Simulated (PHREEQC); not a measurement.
0.16 g of hydrous ferric oxide (600 m²/g; 0.2 weak and 0.005 strong sites per Fe, Dzombak-Morel constants, diffuse double layer) in 1 kg of water with 0.005 mol/kgw of an inert sodium salt and 2.6e-05 mol/kgw NaF, 2.1e-06 mol/kgw ZnCl2 and 3.9e-05 mol/kgw MnCl2, at 25 °C; the pH is set by adding NaOH or the inert anion's acid. The system is closed to oxygen. CO2 from the air is kept out. No solid was allowed to form.

Base run: PHREEQC, ion-association model, wateq4f.dat. Each further column changes one thing. The table gives F sorbed (%).

```json
[
 {"pH": "3", "base": "93.1", "no electrostatic term (-no_edl)": "0.4", "background salt from 0.005 to 0.0005 mol/kgw": "97.1", "oxide from 0.16 to 0.8 g/kgw": "98.7", "8.1e-05 mol/kgw PbCl2 added": "…"},
 {"pH": "3.5", "base": "94.6", "no electrostatic term (-no_edl)": "0.6", "background salt from 0.005 to 0.0005 mol/kgw": "…", "oxide from 0.16 to 0.8 g/kgw": "99.0", "8.1e-05 mol/kgw PbCl2 added": "94.5"},
 {"pH": "4", "base": "93.3", "no electrostatic term (-no_edl)": "0.7", "background salt from 0.005 to 0.0005 mol/kgw": "97.0", "oxide from 0.16 to 0.8 g/kgw": "98.8", "8.1e-05 mol/kgw PbCl2 added": "93.3"},
 {"pH": "4.5", "base": "89.2", "no electrostatic term (-no_edl)": "0.8", "background salt from 0.005 to 0.0005 mol/kgw": "…", "oxide from 0.16 to 0.8 g/kgw": "98.0", "8.1e-05 mol/kgw PbCl2 added": "89.4"},
 {"pH": "5", "base": "80.8", "no electrostatic term (-no_edl)": "0.8", "background salt from 0.005 to 0.0005 mol/kgw": "87.7", "oxide from 0.16 to 0.8 g/kgw": "96.1", "8.1e-05 mol/kgw PbCl2 added": "81.4"},
 {"pH": "5.5", "base": "65.9", "no electrostatic term (-no_edl)": "0.8", "background salt from 0.005 to 0.0005 mol/kgw": "73.9", "oxide from 0.16 to 0.8 g/kgw": "…", "8.1e-05 mol/kgw PbCl2 added": "69.0"},
 {"pH": "6.5", "base": "25.5", "no electrostatic term (-no_edl)": "0.9", "background salt from 0.005 to 0.0005 mol/kgw": "29.4", "oxide from 0.16 to 0.8 g/kgw": "63.7", "8.1e-05 mol/kgw PbCl2 added": "35.5"},
 {"pH": "7", "base": "11.7", "no electrostatic term (-no_edl)": "1.0", "background salt from 0.005 to 0.0005 mol/kgw": "13.2", "oxide from 0.16 to 0.8 g/kgw": "39.4", "8.1e-05 mol/kgw PbCl2 added": "18.2"},
 {"pH": "7.5", "base": "4.7", "no electrostatic term (-no_edl)": "1.0", "background salt from 0.005 to 0.0005 mol/kgw": "5.2", "oxide from 0.16 to 0.8 g/kgw": "18.5", "8.1e-05 mol/kgw PbCl2 added": "7.7"},
 {"pH": "8", "base": "1.8", "no electrostatic term (-no_edl)": "1.0", "background salt from 0.005 to 0.0005 mol/kgw": "2.0", "oxide from 0.16 to 0.8 g/kgw": "7.1", "8.1e-05 mol/kgw PbCl2 added": "3.0"},
 {"pH": "8.5", "base": "0.7", "no electrostatic term (-no_edl)": "0.9", "background salt from 0.005 to 0.0005 mol/kgw": "0.7", "oxide from 0.16 to 0.8 g/kgw": "2.5", "8.1e-05 mol/kgw PbCl2 added": "1.1"},
 {"pH": "9", "base": "0.2", "no electrostatic term (-no_edl)": "0.6", "background salt from 0.005 to 0.0005 mol/kgw": "0.2", "oxide from 0.16 to 0.8 g/kgw": "0.8", "8.1e-05 mol/kgw PbCl2 added": "0.4"}
]
```

Task: What belongs in the gaps?

Result: 
- 3, 8.1e-05 mol/kgw PbCl2 added: 92.9
- 3.5, background salt from 0.005 to 0.0005 mol/kgw: 97.8
- 4.5, background salt from 0.005 to 0.0005 mol/kgw: 94.3
- 5.5, oxide from 0.16 to 0.8 g/kgw: 91.7

The oxide is taken as insoluble; below pH 4 it would dissolve.
